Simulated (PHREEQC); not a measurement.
Consider water at 80 °C with 2.6 mmol/kgw Al2(SO4)3, 140 mmol/kgw HCl and 170 mmol/kgw NaCl. Closed to the air; pH follows from the charge balance.

Equilibrium calculation in PHREEQC: ion-association model, phreeqc.dat.

**Question.** Give the saturation index SI = log(IAP/K) of Halite (NaCl), Gibbsite (Al(OH)3), before anything precipitates. Which could form?

**Answer.** Halite -3.23; Gibbsite -5.93. All of them are undersaturated. (pH 0.99.)

At this temperature some constants are extrapolated from 25 °C, and those without enthalpy data are left unchanged.

A positive SI says that a solid can form, not how fast.
